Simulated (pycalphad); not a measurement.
All values are pycalphad results on the COST 507 light-alloy database (1999) (1 atm), not direct measurements. These are 1990s assessments: newer ones move some temperatures and phases. Kinetics are ignored, which matters at the lower temperatures.

Question: How does the equilibrium phase assembly of Si-74.85V (at.%) change on cooling from 2850 K to 530 K?

Answer: 
```
T (K)    phases above   phases below
------  -------------  -------------
2195.7         liquid  liquid + SIV3
2191.8  liquid + SIV3           SIV3
1915.5           SIV3   SI3V5 + SIV3
```
Changes were sought between steps of 40 K, so a narrower field can be missed.

Database names, with the compositions (at.%) that they take in these runs: SIV3: V 75 Si 25; SI3V5: V 62 Si 37.
